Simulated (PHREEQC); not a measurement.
PHREEQC input (ion-association model, phreeqc.dat):

```
SOLUTION 1
  temp 20
  units mol/kgw
  pH 7 charge
  Cl 0.10535
  Al 0.035
  Br 0.34
  Mg 0.17
END
```

Output (species under 1e-10 mol/kgw left out):

```
Initial solution 1.

-----------------------------Solution composition------------------------------

	Elements           Molality       Moles

	Al                3.500e-02   3.500e-02
	Br                3.400e-01   3.400e-01
	Cl                1.053e-01   1.053e-01
	Mg                1.700e-01   1.700e-01

----------------------------Description of solution----------------------------

                                       pH  =   3.366      Charge balance
                                       pe  =   4.000
    Specific Conductance (µS/cm,  20°C)  = 29340
                        Density (g/cm³)  =   1.02836
                               Volume (L)  =   1.00742
                        Activity of water  =   0.989
                 Ionic strength (mol/kgw)  =   7.199e-01
                       Mass of water (kg)  =   1.000e+00
                 Total alkalinity (eq/kg)  =  -3.500e-04
                       Temperature (°C)  =  20.00
                  Electrical balance (eq)  =   1.978e-16
 Percent error, 100*(Cat-|An|)/(Cat+|An|)  =   0.00
                               Iterations  =  12
                                  Total H  = 1.110132e+02
                                  Total O  = 5.550644e+01

----------------------------Distribution of species----------------------------

                                               Log       Log       Log    mole V
   Species          Molality    Activity  Molality  Activity     Gamma  cm³/mol

   H+              5.706e-04   4.303e-04    -3.244    -3.366    -0.123      0.00
   H2O             5.551e+01   9.889e-01     1.744    -0.005     0.000     18.05
Al            3.500e-02
   Al+3            3.478e-02   2.746e-03    -1.459    -2.561    -1.103    -39.95
   AlOH+2          2.190e-04   4.511e-05    -3.659    -4.346    -0.686    -26.46
   Al(OH)2+        7.694e-07   5.183e-07    -6.114    -6.285    -0.172     (0)
   Al(OH)3         1.016e-10   1.200e-10    -9.993    -9.921     0.072     (0)
Br            3.400e-01
   Br-             3.400e-01   1.984e-01    -0.469    -0.702    -0.234     24.98
Cl            1.053e-01
   Cl-             1.053e-01   6.627e-02    -0.977    -1.179    -0.201     18.63
Mg            1.700e-01
   Mg+2            1.700e-01   4.963e-02    -0.770    -1.304    -0.535    -20.24
   MgOH+           3.720e-10   2.616e-10    -9.429    -9.582    -0.153     (0)

------------------------------Saturation indices-------------------------------

  Phase               SI** log IAP   log K(293 K,   1 atm)

  Al(OH)3(a)       -3.61      7.52   11.13  Al(OH)3
  Gibbsite         -0.87      7.52    8.40  Al(OH)3
  H2(g)           -14.77    -17.86   -3.09  H2
  H2O(g)           -1.64     -0.00    1.63  H2O
  O2(g)           -55.46    -58.31   -2.85  O2

**For a gas, SI = log10(fugacity). Fugacity = pressure * phi / 1 atm.
  For ideal gases, phi = 1.
```

Precipitation was switched off in this run. The ionic strength is past about 0.7 mol/kgw, beyond the range of this activity model, so the values are rough. Rows of some solids may be left out of the saturation table. The pe isn't typed and stays at its default of 4, so the indices of metals, sulfur and redox gases mean little.
